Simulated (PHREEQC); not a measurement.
PHREEQC input (ion-association model, wateq4f.dat):

```
SOLUTION 1
  temp 25
  units mol/kgw
  pH 7 charge
  Cl 0.032
  N(-3) 0.032
  Na 0.0057
END
```

Output (species under 1e-08 mol/kgw left out):

```
Initial solution 1.

-----------------------------Solution composition------------------------------

	Elements           Molality       Moles

	Cl                3.200e-02   3.200e-02
	N(-3)             3.200e-02   3.200e-02
	Na                5.700e-03   5.700e-03

----------------------------Description of solution----------------------------

                                       pH  =   8.652      Charge balance
                                       pe  =   4.000
                        Activity of water  =   0.999
                 Ionic strength (mol/kgw)  =   3.201e-02
                       Mass of water (kg)  =   1.000e+00
                 Total alkalinity (eq/kg)  =   5.700e-03
                       Temperature (°C)  =  25.00
                  Electrical balance (eq)  =  -6.424e-18
 Percent error, 100*(Cat-|An|)/(Cat+|An|)  =  -0.00
                               Iterations  =   8
                                  Total H  = 1.111347e+02
                                  Total O  = 5.550622e+01

----------------------------Distribution of species----------------------------

                                               Log       Log       Log    mole V
   Species          Molality    Activity  Molality  Activity     Gamma  cm³/mol

   OH-             5.343e-06   4.488e-06    -5.272    -5.348    -0.076     (0)
   H2O             5.551e+01   9.988e-01     1.744    -0.001     0.000     18.07
Cl            3.200e-02
   Cl-             3.200e-02   2.691e-02    -1.495    -1.570    -0.075     (0)
N(-3)         3.200e-02
   NH4+            2.631e-02   2.226e-02    -1.580    -1.652    -0.073     (0)
   NH3             5.695e-03   5.695e-03    -2.245    -2.245     0.000     (0)
Na            5.700e-03
   Na+             5.700e-03   4.835e-03    -2.244    -2.316    -0.071     (0)

------------------------------Saturation indices-------------------------------

  Phase               SI** log IAP   log K(298 K,   1 atm)

  H2(g)           -25.30    -28.45   -3.15  H2
  H2O(g)           -1.51     -0.00    1.51  H2O
  Halite           -5.47     -3.89    1.58  NaCl
  NH3(g)           -4.01     -2.24    1.77  NH3
  O2(g)           -32.58    -35.47   -2.89  O2

**For a gas, SI = log10(fugacity). Fugacity = pressure * phi / 1 atm.
  For ideal gases, phi = 1.
```

No solid was allowed to form. Complexes and solids missing from the database can't appear. Rows of some solids may be left out of the saturation table. The pe isn't typed and stays at its default of 4, so the indices of metals, sulfur and redox gases mean little.
